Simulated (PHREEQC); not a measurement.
0.58 mol of Quartz (SiO2) reacts with 1 kg of water at 25 °C by the database's rate law, with 30 m² per mol, salt factor 1. O2 is buffered at 0.21 atm. The system is closed to CO2. Precipitation was switched off in this run.

Base run: PHREEQC, ion-association model, phreeqc.dat. Each further column changes one thing. The table gives dissolved Si (mol/kgw).

| time (s) | base | surface area ten times larger | temperature from 25 to 40 °C |
|---|---|---|---|
| 40000 | 1.41e-8 | 1.41e-7 | 8.04e-8 |
| 63400 | 2.24e-8 | 2.24e-7 | 1.27e-7 |
| 159000 | 5.62e-8 | 5.60e-7 | 3.20e-7 |
| 252000 | 8.91e-8 | 8.87e-7 | 5.06e-7 |
| 400000 | 1.41e-7 | 1.40e-6 | 8.03e-7 |
| 1000000 | 3.53e-7 | 3.47e-6 | 2.00e-6 |
| 1590000 | 5.60e-7 | 5.47e-6 | 3.17e-6 |
| 4000000 | 1.40e-6 | 1.32e-5 | 7.86e-6 |
| 6340000 | 2.22e-6 | 2.02e-5 | 1.23e-5 |
| 1.00e7 | 3.47e-6 | 3.00e-5 | 1.90e-5 |
| 2.52e7 | 8.54e-6 | 6.00e-5 | 4.38e-5 |
| 4.00e7 | 1.32e-5 | 7.76e-5 | 6.41e-5 |

 Constants without temperature data keep their 25 °C values here.
